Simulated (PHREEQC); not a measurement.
PHREEQC input (ion-association model, phreeqc.dat):

```
SOLUTION 1
  temp 25
  units mol/kgw
  pH 7 charge
  S(-2) 0.00024
  Cl 0.023
  Na 0.023
END
```

Output (species under 1e-12 mol/kgw left out):

```
Initial solution 1.

-----------------------------Solution composition------------------------------

	Elements           Molality       Moles

	Cl                2.300e-02   2.300e-02
	Na                2.300e-02   2.300e-02
	S(-2)             2.400e-04   2.400e-04

----------------------------Description of solution----------------------------

                                       pH  =   5.279      Charge balance
                                       pe  =   4.000
    Specific Conductance (µS/cm,  25°C)  = 2625
                        Density (g/cm³)  =   0.99800
                               Volume (L)  =   1.00336
                        Activity of water  =   0.999
                 Ionic strength (mol/kgw)  =   2.301e-02
                       Mass of water (kg)  =   1.000e+00
                 Total alkalinity (eq/kg)  =   4.665e-17
                       Temperature (°C)  =  25.00
                  Electrical balance (eq)  =  -4.628e-17
 Percent error, 100*(Cat-|An|)/(Cat+|An|)  =  -0.00
                               Iterations  =   6
                                  Total H  = 1.110129e+02
                                  Total O  = 5.550622e+01

----------------------------Distribution of species----------------------------

                                               Log       Log       Log    mole V
   Species          Molality    Activity  Molality  Activity     Gamma  cm³/mol

   H+              5.952e-06   5.264e-06    -5.225    -5.279    -0.053      0.00
   OH-             2.236e-09   1.921e-09    -8.650    -8.716    -0.066     -3.97
   H2O             5.551e+01   9.992e-01     1.744    -0.000     0.000     18.07
Cl            2.300e-02
   Cl-             2.300e-02   1.980e-02    -1.638    -1.703    -0.065     18.19
Na            2.300e-02
   Na+             2.300e-02   1.992e-02    -1.638    -1.701    -0.062     -1.31
S(-2)         2.400e-04
   H2S             2.340e-04   2.353e-04    -3.631    -3.628     0.002     37.16
   HS-             5.950e-06   5.113e-06    -5.225    -5.291    -0.066     20.72

------------------------------Saturation indices-------------------------------

  Phase               SI** log IAP   log K(298 K,   1 atm)

  H2(g)           -18.61    -21.71   -3.10  H2
  H2O(g)           -1.50     -0.00    1.50  H2O
  H2S(g)           -2.58    -10.57   -7.99  H2S
  Halite           -4.97     -3.40    1.57  NaCl
  O2(g)           -46.07    -48.97   -2.89  O2
  Sulfur           10.05     14.93    4.88  S

**For a gas, SI = log10(fugacity). Fugacity = pressure * phi / 1 atm.
  For ideal gases, phi = 1.
```

Precipitation was switched off in this run. Species that the database lacks are ignored. Rows of some solids may be left out of the saturation table. The pe isn't typed and stays at its default of 4, so the indices of metals, sulfur and redox gases mean little.
